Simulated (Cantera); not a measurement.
An adiabatic, constant-volume homogeneous reactor starts with C₂H₄ : O₂ : N₂ = 1 : 6.98 : 46 (molar parts), equivalence ratio 0.43, at 1600 K and 1.00 atm. Integrator tolerance rtol = 1e-08.

Computed with Cantera and GRI-Mech 3.0 (53 species, 325 reactions). GRI-Mech 3.0 was tuned for natural gas; its chemistry of ethylene as a main component is partial and can be far from experiment.

What does this change do: constant pressure in place of constant volume?


```tsv
quantity	before	after
time of steepest temperature rise	40.7 µs	41.3 µs
temperature at 3.00 s	2357 K	2215 K
equilibrium temperature	2357 K	2215 K
x(C₂H₄) at 3.00 s	<1e-12 (gas-phase equilibrium <1e-12)	<1e-12 (gas-phase equilibrium <1e-12)
x(O₂) at 3.00 s	0.0678 (gas-phase equilibrium 0.0678)	0.0693 (gas-phase equilibrium 0.0693)
x(H₂O) at 3.00 s	0.0347 (gas-phase equilibrium 0.0347)	0.0356 (gas-phase equilibrium 0.0356)
x(CO) at 3.00 s	0.00182 (gas-phase equilibrium 0.00182)	0.000912 (gas-phase equilibrium 0.000912)
x(NO) at 3.00 s	0.0104 (gas-phase equilibrium 0.0104)	0.00780 (gas-phase equilibrium 0.00780)
```

What does this change do: pressure from 1.00 atm to 8.59 atm?


| quantity | before | after |
|---|---|---|
| time of steepest temperature rise | 40.7 µs | 6.26 µs |
| temperature at 3.00 s | 2357 K | 2382 K |
| equilibrium temperature | 2357 K | 2382 K |
| x(C₂H₄) at 3.00 s | <1e-12 (gas-phase equilibrium <1e-12) | <1e-12 (gas-phase equilibrium <1e-12) |
| x(O₂) at 3.00 s | 0.0678 (gas-phase equilibrium 0.0678) | 0.0677 (gas-phase equilibrium 0.0677) |
| x(H₂O) at 3.00 s | 0.0347 (gas-phase equilibrium 0.0347) | 0.0357 (gas-phase equilibrium 0.0357) |
| x(CO) at 3.00 s | 0.00182 (gas-phase equilibrium 0.00182) | 0.000743 (gas-phase equilibrium 0.000743) |
| x(NO) at 3.00 s | 0.0104 (gas-phase equilibrium 0.0104) | 0.0109 (gas-phase equilibrium 0.0109) |
